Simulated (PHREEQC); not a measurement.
**Hard or scaling water**

A solution holds 0.034 mol SrCl2 and 0.017 mol Na2SO4 per kg of water, at 25 °C. Closed to the air; pH follows from the charge balance.

Equilibrium calculation in PHREEQC: ion-association model, phreeqc.dat.

Each row changes one thing in this solution. This is a speciation only: nothing precipitates in the calculation.

| case | ionic strength (mol/kgw) | SO4-2 (mol/kgw) | NaSO4- (mol/kgw) | HSO4- (mol/kgw) |
|---|---|---|---|---|
| as made | 0.126 | 0.00989 | 0.000570 | 4.00e-8 |
| Na2SO4 from 0.017 to 0.0017 mol/kgw | [?] | [?] | 5.55e-6 | 4.34e-9 |
| Na2SO4 from 0.017 to 0.17 mol/kgw | 0.465 | [?] | 0.0378 | 1.91e-7 |
| Na2SO4 from 0.017 to 0.0034 mol/kgw | 0.106 | 0.00180 | 2.23e-5 | 8.61e-9 |
| SrCl2 replaced by KCl at the same molality | 0.0804 | 0.0147 | 0.000970 | 5.93e-8 |
| SrCl2 left out | 0.0486 | 0.0158 | 0.00120 | [?] |
| Na2SO4 from 0.017 to 0.0085 mol/kgw | 0.113 | 0.00468 | 0.000141 | 2.10e-8 |

### Question
Complete the blanks.

### Answer

- Na2SO4 from 0.017 to 0.0017 mol/kgw, ionic strength (mol/kgw): 0.104
- Na2SO4 from 0.017 to 0.0017 mol/kgw, SO4-2 (mol/kgw): 0.000889
- Na2SO4 from 0.017 to 0.17 mol/kgw, SO4-2 (mol/kgw): 0.114
- SrCl2 left out, HSO4- (mol/kgw): 6.79e-8

Complexes and solids missing from the database can't appear. Some of these states are supersaturated (in Celestite, for instance).
